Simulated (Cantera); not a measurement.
A perfectly stirred reactor is fed with C2H4 : O2 : N2 = 0.019 : 0.004 : 1 (molar parts), equivalence ratio 14, at 1.38 atm; it is held at 973 K, and followed from long to short residence time.

Computed with Cantera and GRI-Mech 3.0 (53 species, 325 reactions). GRI-Mech 3.0 was tuned for natural gas; its chemistry of ethylene as a main component is partial and can be far from experiment. GRI-Mech 3.0 stops at C3 and has no aromatics, soot or wall deposition, so with more carbon than oxygen in the feed, carbon stays in small species such as C2H2 where larger ones or solid carbon would form.

x: mole fraction; the columns are a selection and need not sum to one.

```
τ (s)   x C2H4      x O2     x CH2    x CH3      x H
------  ------  --------  --------  -------  -------
5.9     0.0128   6.89e-5  1.62e-10  7.28e-7  3.24e-8
2.1     0.0135  0.000131  2.91e-10  1.15e-6  5.14e-8
0.72    0.0142       [?]  5.18e-10      [?]      [?]
0.25    0.0148  0.000451  9.68e-10  2.67e-6  1.44e-7
0.087   0.0153  0.000760   1.91e-9  3.91e-6  2.49e-7
0.030   0.0159   0.00122   3.77e-9  5.52e-6  4.25e-7
0.011   0.0166   0.00183   6.48e-9  7.21e-6  6.69e-7
0.0037  0.0173       [?]       [?]      [?]      [?]
```

Problem. Complete the blanks.

Solution. 
- 0.72, x O2: 0.000251
- 0.72, x CH3: 1.78e-6
- 0.72, x H: 8.51e-8
- 0.0037, x O2: 0.00265
- 0.0037, x CH2: 9.48e-9
- 0.0037, x CH3: 8.85e-6
- 0.0037, x H: 9.64e-7
